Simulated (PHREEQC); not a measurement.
PHREEQC input (ion-association model, wateq4f.dat):

```
SOLUTION 1
  temp 51
  units mol/kgw
  pH 7 charge
  N(5) 0.0243
  Al 0.0081
END
```

Output (species under 1e-10 mol/kgw left out):

```
Initial solution 1.

-----------------------------Solution composition------------------------------

	Elements           Molality       Moles

	Al                8.100e-03   8.100e-03
	N(5)              2.430e-02   2.430e-02

----------------------------Description of solution----------------------------

                                       pH  =   3.368      Charge balance
                                       pe  =   4.000
                        Activity of water  =   0.999
                 Ionic strength (mol/kgw)  =   4.762e-02
                       Mass of water (kg)  =   1.000e+00
                 Total alkalinity (eq/kg)  =  -5.377e-16
                       Temperature (°C)  =  51.00
                  Electrical balance (eq)  =   1.557e-15
 Percent error, 100*(Cat-|An|)/(Cat+|An|)  =   0.00
                               Iterations  =  12
                                  Total H  = 1.110134e+02
                                  Total O  = 5.557962e+01

----------------------------Distribution of species----------------------------

                                               Log       Log       Log    mole V
   Species          Molality    Activity  Molality  Activity     Gamma  cm³/mol

   H+              5.039e-04   4.282e-04    -3.298    -3.368    -0.071      0.00
   OH-             1.628e-10   1.313e-10    -9.788    -9.882    -0.093     (0)
   H2O             5.551e+01   9.994e-01     1.744    -0.000     0.000     18.24
Al            8.100e-03
   Al+3            7.628e-03   1.763e-03    -2.118    -2.754    -0.636     (0)
   AlOH+2          4.406e-04   2.033e-04    -3.356    -3.692    -0.336     (0)
   Al(OH)2+        3.158e-05   2.603e-05    -4.501    -4.585    -0.084     (0)
   Al(OH)3         4.386e-08   4.434e-08    -7.358    -7.353     0.005     (0)
   Al(OH)4-        4.041e-10   3.299e-10    -9.393    -9.482    -0.088     (0)
N(5)          2.430e-02
   NO3-            2.430e-02   1.948e-02    -1.614    -1.710    -0.096     (0)

------------------------------Saturation indices-------------------------------

  Phase               SI** log IAP   log K(324 K,   1 atm)

  Al(OH)3(a)       -1.89      7.35    9.24  Al(OH)3
  Boehmite          0.42      7.35    6.93  AlOOH
  Diaspore          1.92      7.35    5.43  AlOOH
  Gibbsite          0.58      7.35    6.77  Al(OH)3
  H2(g)           -14.74    -17.99   -3.25  H2
  H2O(g)           -0.89     -0.00    0.89  H2O
  O2(g)           -45.65    -48.68   -3.03  O2

**For a gas, SI = log10(fugacity). Fugacity = pressure * phi / 1 atm.
  For ideal gases, phi = 1.
```

No solid was allowed to form. Examples of supersaturated solids here: Boehmite (slow to form), Gibbsite (slow to form). Others may be too. At this temperature some constants are extrapolated from 25 °C, and those without enthalpy data are left unchanged. Rows of some solids may be left out of the saturation table. The pe isn't typed and stays at its default of 4, so the indices of metals, sulfur and redox gases mean little. Solids whose constants lack an enthalpy keep their 25 °C log K in the table.
